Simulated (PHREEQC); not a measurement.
0.059 g of hydrous ferric oxide (600 m²/g; 0.2 weak and 0.005 strong sites per Fe, Dzombak-Morel constants, diffuse double layer) in 1 kg of water with 0.05 mol/kgw of an inert sodium salt and 5.7e-06 mol/kgw CuSO4, 2.4e-06 mol/kgw NaH2PO4 and 5.3e-07 mol/kgw Na2SO4, at 25 °C; the pH is set by adding NaOH or the inert anion's acid. O2 is buffered at 0.21 atm. CO2 from the air is kept out. Precipitation was switched off in this run.

Base run: PHREEQC, ion-association model, wateq4f.dat. Each further column changes one thing. The table gives S sorbed (%).

```
pH   base  no electrostatic term (-no_edl)  background salt from 0.05 to 0.005 mol/kgw  oxide from 0.059 to 0.29 g/kgw  0.00015 mol/kgw CdCl2 added
---  ----  -------------------------------  ------------------------------------------  ------------------------------  ---------------------------
3    98.1                              0.0                                       100.0                            99.7                            …
4    96.7                              0.0                                        99.9                            99.6                         96.6
4.5  93.4                              0.0                                        99.6                            99.1                         93.3
5    84.4                              0.0                                        98.1                            97.6                         84.1
6    33.3                              0.0                                        67.9                            74.1                         33.6
7     2.1                              0.0                                         5.7                             9.4                          3.0
7.5   0.3                              0.0                                         0.7                               …                          1.1
8     0.0                              0.0                                         0.1                               …                            …
9     0.0                              0.0                                         0.0                             0.0                          0.1
```

Task: What belongs in the gaps?

Result: 
- 3, 0.00015 mol/kgw CdCl2 added: 98.0
- 7.5, oxide from 0.059 to 0.29 g/kgw: 1.5
- 8, oxide from 0.059 to 0.29 g/kgw: 0.2
- 8, 0.00015 mol/kgw CdCl2 added: 0.5

H3PO4, which wateq4f.dat lacks, is added to it with the constant of phreeqc.dat. The database has no phosphate complexes of Cu. The database's constant for dissolved Cu(OH)2 is higher than later reviews accept. The oxide is taken as insoluble; below pH 4 it would dissolve. In at least one series the solution becomes supersaturated in solids that the run did not let form, among them Tenorite. The database has no phosphate complexes of Cu, Cd.
